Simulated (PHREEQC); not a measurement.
PHREEQC input (ion-association model, wateq4f.dat):

```
SOLUTION 1
  temp 80
  units mol/kgw
  pH 7 charge
  S(6) 0.1562
  Mn(2) 0.0062
  Cl 0.023
  K 0.3
END
```

Output:

```
Initial solution 1.

-----------------------------Solution composition------------------------------

	Elements           Molality       Moles

	Cl                2.300e-02   2.300e-02
	K                 3.000e-01   3.000e-01
	Mn(2)             6.200e-03   6.200e-03
	S(6)              1.562e-01   1.562e-01

----------------------------Description of solution----------------------------

                                       pH  =   2.670      Charge balance
                                       pe  =   4.000
                        Activity of water  =   0.993
                 Ionic strength (mol/kgw)  =   3.288e-01
                       Mass of water (kg)  =   1.000e+00
                 Total alkalinity (eq/kg)  =  -2.300e-02
                       Temperature (°C)  =  80.00
                  Electrical balance (eq)  =   5.304e-13
 Percent error, 100*(Cat-|An|)/(Cat+|An|)  =   0.00
                               Iterations  =  10
                                  Total H  = 1.110354e+02
                                  Total O  = 5.613102e+01

----------------------------Distribution of species----------------------------

                                               Log       Log       Log    mole V
   Species          Molality    Activity  Molality  Activity     Gamma  cm³/mol

   H+              2.815e-03   2.139e-03    -2.551    -2.670    -0.119      0.00
   OH-             1.777e-10   1.134e-10    -9.750    -9.945    -0.195     (0)
   H2O             5.551e+01   9.927e-01     1.744    -0.003     0.000     18.54
Cl            2.300e-02
   Cl-             2.295e-02   1.481e-02    -1.639    -1.829    -0.190     (0)
   MnCl+           5.249e-05   3.579e-05    -4.280    -4.446    -0.166     (0)
   MnCl2           2.145e-07   2.314e-07    -6.669    -6.636     0.033     (0)
   MnCl3-          1.384e-09   9.439e-10    -8.859    -9.025    -0.166     (0)
H(0)          3.782e-17
   H2              1.891e-17   2.039e-17   -16.723   -16.690     0.033     (0)
K             3.000e-01
   K+              2.432e-01   1.570e-01    -0.614    -0.804    -0.190     (0)
   KSO4-           5.677e-02   3.928e-02    -1.246    -1.406    -0.160     (0)
Mn(2)         6.200e-03
   MnSO4           3.756e-03   4.051e-03    -2.425    -2.392     0.033     (0)
   Mn+2            2.392e-03   5.932e-04    -2.621    -3.227    -0.605     (0)
   MnCl+           5.249e-05   3.579e-05    -4.280    -4.446    -0.166     (0)
   MnCl2           2.145e-07   2.314e-07    -6.669    -6.636     0.033     (0)
   MnCl3-          1.384e-09   9.439e-10    -8.859    -9.025    -0.166     (0)
   MnOH+           4.571e-10   3.117e-10    -9.340    -9.506    -0.166     (0)
   Mn(OH)3-        1.379e-30   9.402e-31   -29.861   -30.027    -0.166     (0)
O(0)          0.000e+00
   O2              0.000e+00   0.000e+00   -44.053   -44.020     0.033     (0)
S(6)          1.562e-01
   SO4-2           7.549e-02   1.584e-02    -1.122    -1.800    -0.678     (0)
   KSO4-           5.677e-02   3.928e-02    -1.246    -1.406    -0.160     (0)
   HSO4-           2.019e-02   1.349e-02    -1.695    -1.870    -0.175     (0)
   MnSO4           3.756e-03   4.051e-03    -2.425    -2.392     0.033     (0)

------------------------------Saturation indices-------------------------------

  Phase               SI** log IAP   log K(353 K,   1 atm)

  Birnessite      -28.15     15.45   43.60  MnO2
  H2(g)           -13.34    -16.69   -3.35  H2
  H2O(g)           -0.31     -0.00    0.31  H2O
  Hausmannite     -29.88     19.67   49.54  Mn3O4
  Manganite       -16.56      8.78   25.34  MnOOH
  MnCl2:4H2O      -11.59     -6.90    4.69  MnCl2:4H2O
  MnSO4            -5.93     -5.03    0.90  MnSO4
  Nsutite         -27.12     15.45   42.56  MnO2
  O2(g)           -40.91    -44.02   -3.11  O2
  Pyrochroite     -13.09      2.11   15.20  Mn(OH)2
  Pyrolusite      -18.50     15.45   33.95  MnO2

**For a gas, SI = log10(fugacity). Fugacity = pressure * phi / 1 atm.
  For ideal gases, phi = 1.
```

No solid was allowed to form. Away from 25 °C the constants follow the database's enthalpies or fits; those with neither stay at their 25 °C values. Rows of some solids may be left out of the saturation table. The pe isn't typed and stays at its default of 4, so the indices of metals, sulfur and redox gases mean little. Solids whose constants lack an enthalpy keep their 25 °C log K in the table.
